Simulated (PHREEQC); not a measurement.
PHREEQC input (ion-association model, phreeqc.dat):

```
SOLUTION 1
  temp 39
  units mg/L
  pH 3.83
  pe 9.4
  Na 203
  K 57.6
  Ca 24.2
  Mg 3.98
  Cl 61.3
  S(6) 606 as SO4
  Cu(2) 0.645
  Al 22.7
  Li 0.0752
END
```

Output (species under 1e-12 mol/kgw left out):

```
Initial solution 1.

-----------------------------Solution composition------------------------------

	Elements           Molality       Moles

	Al                8.421e-04   8.421e-04
	Ca                6.044e-04   6.044e-04
	Cl                1.731e-03   1.731e-03
	Cu(2)             1.016e-05   1.016e-05
	K                 1.475e-03   1.475e-03
	Li                1.085e-05   1.085e-05
	Mg                1.639e-04   1.639e-04
	Na                8.839e-03   8.839e-03
	S(6)              6.314e-03   6.314e-03

----------------------------Description of solution----------------------------

                                       pH  =   3.830
                                       pe  =   9.400
    Specific Conductance (µS/cm,  39°C)  = 1905
                        Density (g/cm³)  =   0.99345
                               Volume (L)  =   1.00758
                        Activity of water  =   1.000
                 Ionic strength (mol/kgw)  =   1.846e-02
                       Mass of water (kg)  =   1.000e+00
                 Total alkalinity (eq/kg)  =  -2.179e-04
                       Temperature (°C)  =  39.00
                  Electrical balance (eq)  =   2.655e-04
 Percent error, 100*(Cat-|An|)/(Cat+|An|)  =   1.07
                               Iterations  =   8
                                  Total H  = 1.110127e+02
                                  Total O  = 5.553149e+01

----------------------------Distribution of species----------------------------

                                               Log       Log       Log    mole V
   Species          Molality    Activity  Molality  Activity     Gamma  cm³/mol

   H+              1.662e-04   1.479e-04    -3.779    -3.830    -0.051      0.00
   OH-             2.134e-10   1.853e-10    -9.671    -9.732    -0.061     -3.66
   H2O             5.551e+01   9.997e-01     1.744    -0.000     0.000     18.15
Al            8.421e-04
   AlSO4+          6.256e-04   5.460e-04    -3.204    -3.263    -0.059     (0)
   Al+3            1.389e-04   4.868e-05    -3.857    -4.313    -0.455    -42.63
   Al(SO4)2-       6.277e-05   5.479e-05    -4.202    -4.261    -0.059     (0)
   AlOH+2          1.341e-05   7.916e-06    -4.873    -5.101    -0.229    -27.97
   Al(OH)2+        1.472e-06   1.290e-06    -5.832    -5.889    -0.057     (0)
   AlHSO4+2        1.439e-08   8.306e-09    -7.842    -8.081    -0.239     (0)
   Al(OH)3         3.258e-09   3.272e-09    -8.487    -8.485     0.002     (0)
   Al(OH)4-        6.090e-11   5.315e-11   -10.215   -10.275    -0.059     (0)
Ca            6.044e-04
   Ca+2            4.494e-04   2.652e-04    -3.347    -3.576    -0.229    -17.76
   CaSO4           1.548e-04   1.555e-04    -3.810    -3.808     0.002      7.94
   CaHSO4+         2.164e-07   1.886e-07    -6.665    -6.724    -0.060     (0)
Cl            1.731e-03
   Cl-             1.731e-03   1.505e-03    -2.762    -2.823    -0.061     18.39
   CuCl+           3.874e-08   3.372e-08    -7.412    -7.472    -0.060     -2.26
   CuCl2           3.135e-11   3.149e-11   -10.504   -10.502     0.002     44.51
Cu(2)         1.016e-05
   Cu+2            7.244e-06   4.326e-06    -5.140    -5.364    -0.224    -26.50
   CuSO4           2.877e-06   2.889e-06    -5.541    -5.539     0.002     14.54
   CuCl+           3.874e-08   3.372e-08    -7.412    -7.472    -0.060     -2.26
   CuOH+           3.359e-10   2.924e-10    -9.474    -9.534    -0.060     (0)
   CuCl2           3.135e-11   3.149e-11   -10.504   -10.502     0.002     44.51
   Cu(OH)2         4.111e-12   4.129e-12   -11.386   -11.384     0.002     (0)
K             1.475e-03
   K+              1.437e-03   1.248e-03    -2.843    -2.904    -0.061      9.47
   KSO4-           3.768e-05   3.303e-05    -4.424    -4.481    -0.057     34.43
Li            1.085e-05
   Li+             1.071e-05   9.413e-06    -4.970    -5.026    -0.056     -1.65
   LiSO4-          1.401e-07   1.225e-07    -6.854    -6.912    -0.058     (0)
Mg            1.639e-04
   Mg+2            1.033e-04   6.164e-05    -3.986    -4.210    -0.224    -22.00
   MgSO4           6.056e-05   6.082e-05    -4.218    -4.216     0.002      6.28
   MgOH+           5.743e-12   5.060e-12   -11.241   -11.296    -0.055     (0)
Na            8.839e-03
   Na+             8.698e-03   7.601e-03    -2.061    -2.119    -0.059     -0.72
   NaSO4-          1.411e-04   1.237e-04    -3.851    -3.908    -0.057     14.04
S(6)          6.314e-03
   SO4-2           5.098e-03   2.982e-03    -2.293    -2.525    -0.233     16.17
   AlSO4+          6.256e-04   5.460e-04    -3.204    -3.263    -0.059     (0)
   CaSO4           1.548e-04   1.555e-04    -3.810    -3.808     0.002      7.94
   NaSO4-          1.411e-04   1.237e-04    -3.851    -3.908    -0.057     14.04
   HSO4-           6.788e-05   5.917e-05    -4.168    -4.228    -0.060     41.08
   Al(SO4)2-       6.277e-05   5.479e-05    -4.202    -4.261    -0.059     (0)
   MgSO4           6.056e-05   6.082e-05    -4.218    -4.216     0.002      6.28
   KSO4-           3.768e-05   3.303e-05    -4.424    -4.481    -0.057     34.43
   CuSO4           2.877e-06   2.889e-06    -5.541    -5.539     0.002     14.54
   CaHSO4+         2.164e-07   1.886e-07    -6.665    -6.724    -0.060     (0)
   LiSO4-          1.401e-07   1.225e-07    -6.854    -6.912    -0.058     (0)
   AlHSO4+2        1.439e-08   8.306e-09    -7.842    -8.081    -0.239     (0)

------------------------------Saturation indices-------------------------------

  Phase               SI** log IAP   log K(312 K,   1 atm)

  Al(OH)3(a)       -2.75      7.18    9.93  Al(OH)3
  Alunite           5.14      2.09   -3.05  KAl3(SO4)2(OH)6
  Gibbsite         -0.18      7.18    7.36  Al(OH)3
  Gypsum           -1.51     -6.10   -4.60  CaSO4:2H2O
  H2(g)           -26.54    -29.67   -3.13  H2
  H2O(g)           -1.16     -0.00    1.16  H2O
  Halite           -6.52     -4.94    1.58  NaCl
  O2(g)           -25.75    -28.73   -2.98  O2
  Sylvite          -6.69     -5.73    0.97  KCl

**For a gas, SI = log10(fugacity). Fugacity = pressure * phi / 1 atm.
  For ideal gases, phi = 1.
```

Precipitation was switched off in this run. Complexes and solids missing from the database can't appear. At this temperature some constants are extrapolated from 25 °C, and those without enthalpy data are left unchanged. Rows of some solids may be left out of the saturation table. The printed conductance leaves out ions that have no diffusion coefficient in the database. Solids whose constants lack an enthalpy keep their 25 °C log K in the table.
